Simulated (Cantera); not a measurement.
Input (Python, Cantera) and output of one run.

```python
import numpy as np
import cantera as ct

gas_names = """
    NO NO2 N
""".split()
cond_names = """
    V2O4(I) V2O4(II) V2O4(L) V(cr) V(L) VO(s) VO(L)
""".split()


# ... load() reads the species with a 1 bar reference pressure and builds the phases ...
species = {s.name: s for s in load("nasa_gas.yaml", gas_names) + load("nasa_condensed.yaml", cond_names)}
# Each term lists the table entries of one substance; the one whose range holds T is used.
reactions = {
    '4 NO(g) + V2O4 = 4 NO2(g) + 2 V':
        [(-4, ['NO']), (-1, ['V2O4(I)', 'V2O4(II)', 'V2O4(L)']), (4, ['NO2']), (2, ['V(cr)', 'V(L)'])],
    '2 V + NO2(g) = N(g) + 2 VO':
        [(-2, ['V(cr)', 'V(L)']), (-1, ['NO2']), (1, ['N']), (2, ['VO(s)', 'VO(L)'])],
}


def pick(names, T):
    return next(species[n] for n in names if species[n].thermo.min_temp <= T <= species[n].thermo.max_temp)


results = []
for label, terms in reactions.items():
    print(label)
    print("     T/K   dH/kJ  dS/(J/K)   dG/kJ   log10 K")
    for T in [848, 1048, 1248, 1448, 1648, 1848, 2048, 2248, 2448, 2648, 2848]:
        used = [(nu, pick(names, T)) for nu, names in terms]
        dH = sum(nu * s.thermo.h(T) for nu, s in used) / 1e6
        dS = sum(nu * s.thermo.s(T) for nu, s in used) / 1e3
        dG = dH - T * dS / 1e3
        logK = -dG * 1e6 / (ct.gas_constant * T * np.log(10))
        results.append((label, T, dH, dS, dG, logK, [s.name for _, s in used]))
        print(f"{T:8g} {dH:8.1f} {dS:8.1f} {dG:8.1f} {logK:8.2f}")
```

It prints:

```
4 NO(g) + V2O4 = 4 NO2(g) + 2 V
     T/K   dH/kJ  dS/(J/K)   dG/kJ   log10 K
     848   1171.2      8.8   1163.8   -71.68
    1048   1166.2      3.4   1162.6   -57.94
    1248   1161.5     -0.7   1162.3   -48.65
    1448   1157.2     -3.9   1162.8   -41.94
    1648   1153.3     -6.4   1163.8   -36.89
    1848   1036.8    -70.6   1167.2   -32.99
    2048   1027.3    -75.4   1181.8   -30.14
    2248   1065.3    -58.2   1196.1   -27.79
    2448   1058.9    -60.9   1208.0   -25.78
    2648   1052.8    -63.3   1220.4   -24.07
    2848   1047.0    -65.4   1233.3   -22.62
2 V + NO2(g) = N(g) + 2 VO
     T/K   dH/kJ  dS/(J/K)   dG/kJ   log10 K
     848   -410.4    -38.8   -377.5    23.25
    1048   -404.8    -32.9   -370.3    18.46
    1248   -398.8    -27.7   -364.3    15.25
    1448   -392.6    -23.1   -359.2    12.96
    1648   -386.2    -19.0   -355.0    11.25
    1848   -379.8    -15.3   -351.6     9.94
    2048   -373.3    -11.9   -348.9     8.90
    2248   -309.8     20.2   -355.1     8.25
    2448   -310.9     19.7   -359.1     7.66
    2648   -312.1     19.2   -363.0     7.16
    2848   -313.4     18.7   -366.8     6.73
```

Cantera with NASA thermochemical tables; ideal gases at 1 bar, condensed phases pure. VO: taken at fixed stoichiometry. Condensed species are held in their standard states even where they would react or evaporate.
